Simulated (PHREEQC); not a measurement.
PHREEQC input (ion-association model, phreeqc.dat):

```
SOLUTION 1
  temp 75
  units mol/kgw
  pH 7 charge
  Cl 0.32047
  Cu(2) 0.16
  Na 0.00047
END
```

Output (species under 1e-10 mol/kgw left out):

```
Initial solution 1.

-----------------------------Solution composition------------------------------

	Elements           Molality       Moles

	Cl                3.205e-01   3.205e-01
	Cu(2)             1.600e-01   1.600e-01
	Na                4.700e-04   4.700e-04

----------------------------Description of solution----------------------------

                                       pH  =   3.747      Charge balance
                                       pe  =   4.000
    Specific Conductance (µS/cm,  75°C)  = 39287
                        Density (g/cm³)  =   0.99371
                               Volume (L)  =   1.02801
                        Activity of water  =   0.994
                 Ionic strength (mol/kgw)  =   2.892e-01
                       Mass of water (kg)  =   1.000e+00
                 Total alkalinity (eq/kg)  =   5.272e-12
                       Temperature (°C)  =  75.00
                  Electrical balance (eq)  =  -2.376e-09
 Percent error, 100*(Cat-|An|)/(Cat+|An|)  =  -0.00
                               Iterations  =   8
                                  Total H  = 1.110129e+02
                                  Total O  = 5.550645e+01

----------------------------Distribution of species----------------------------

                                               Log       Log       Log    mole V
   Species          Molality    Activity  Molality  Activity     Gamma  cm³/mol

   H+              2.338e-04   1.792e-04    -3.631    -3.747    -0.115      0.00
   OH-             1.745e-09   1.138e-09    -8.758    -8.944    -0.186     -3.35
   H2O             5.551e+01   9.935e-01     1.744    -0.003     0.000     18.48
Cl            3.205e-01
   Cl-             2.215e-01   1.470e-01    -0.655    -0.833    -0.178     18.30
   CuCl+           8.550e-02   5.702e-02    -1.068    -1.244    -0.176     -5.79
   CuCl2           6.691e-03   7.152e-03    -2.175    -2.146     0.029     64.77
   CuCl3-          1.194e-05   7.966e-06    -4.923    -5.099    -0.176     (0)
   CuCl4-2         6.854e-08   1.582e-08    -7.164    -7.801    -0.637     (0)
Cu(2)         1.600e-01
   CuCl+           8.550e-02   5.702e-02    -1.068    -1.244    -0.176     -5.79
   Cu+2            6.756e-02   1.771e-02    -1.170    -1.752    -0.582    -26.56
   CuCl2           6.691e-03   7.152e-03    -2.175    -2.146     0.029     64.77
   Cu2(OH)2+2      1.161e-04   2.959e-05    -3.935    -4.529    -0.594     (0)
   CuCl3-          1.194e-05   7.966e-06    -4.923    -5.099    -0.176     (0)
   CuOH+           1.472e-06   9.815e-07    -5.832    -6.008    -0.176     (0)
   CuCl4-2         6.854e-08   1.582e-08    -7.164    -7.801    -0.637     (0)
   Cu(OH)2         1.063e-08   1.137e-08    -7.973    -7.944     0.029     (0)
Na            4.700e-04
   Na+             4.700e-04   3.321e-04    -3.328    -3.479    -0.151      0.59

------------------------------Saturation indices-------------------------------

  Phase               SI** log IAP   log K(348 K,   1 atm)

  H2(g)           -15.70    -18.83   -3.13  H2
  H2O(g)           -0.43     -0.00    0.42  H2O
  Halite           -5.92     -4.31    1.60  NaCl
  O2(g)           -37.81    -40.91   -3.10  O2

**For a gas, SI = log10(fugacity). Fugacity = pressure * phi / 1 atm.
  For ideal gases, phi = 1.
```

No solid was allowed to form. At this temperature some constants are extrapolated from 25 °C, and those without enthalpy data are left unchanged. Rows of some solids may be left out of the saturation table. The pe isn't typed and stays at its default of 4, so the indices of metals, sulfur and redox gases mean little. The printed conductance leaves out ions that have no diffusion coefficient in the database. Solids whose constants lack an enthalpy keep their 25 °C log K in the table.
